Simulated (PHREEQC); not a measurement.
## Arsenic or selenium liquor with alkaline etch or developer: an equilibrium model

Solution A (0.00032 mol H3AsO3 and 7.8e-05 mol HCl per kg of water) is mixed with solution B (0.0055 mol/kgw CsOH, 0.0036 mol/kgw Na2SiO3 and 0.0037 mol/kgw K3PO4) at 86 °C; shares are by mass of water, 1 kg in all. No oxygen is let in. The system is closed to CO2. The run lets Quartz, Arsenolite, Halite precipitate or redissolve, and no other solid.

All values are PHREEQC results (ion-association model, wateq4f.dat), not measurements.

```csv
share of solution B,pH,H3AsO3 (mol/kgw),H3SiO4- (mol/kgw),HPO4-2 (mol/kgw)
0,4.11,0.000320,0,0
0.05,9.09,4.35e-5,8.16e-5,0.000183
0.1,9.49,1.74e-5,0.000245,0.000366
0.15,9.70,1.04e-5,0.000418,0.000547
0.2,9.83,7.13e-6,0.000592,0.000726
0.25,9.94,5.27e-6,0.000766,0.000903
0.3,10.02,4.06e-6,0.000940,0.00108
0.35,10.08,3.21e-6,0.00111,0.00125
0.4,10.14,2.59e-6,0.00129,0.00142
0.45,10.19,2.10e-6,0.00146,0.00159
0.5,10.23,1.72e-6,0.00163,0.00176
0.55,10.27,1.40e-6,0.00180,0.00192
0.6,10.31,1.14e-6,0.00197,0.00209
0.65,10.34,9.23e-7,0.00213,0.00225
0.7,10.37,7.35e-7,0.00230,0.00241
0.75,10.40,5.72e-7,0.00247,0.00256
0.8,10.43,4.29e-7,0.00263,0.00272
0.85,10.45,3.03e-7,0.00279,0.00287
0.9,10.47,1.91e-7,0.00296,0.00302
0.95,10.49,9.03e-8,0.00312,0.00317
1,10.51,0,0.00328,0.00332
```

H3PO4, which wateq4f.dat lacks, is added to it with the constant of phreeqc.dat. Constants without temperature data keep their 25 °C values here.
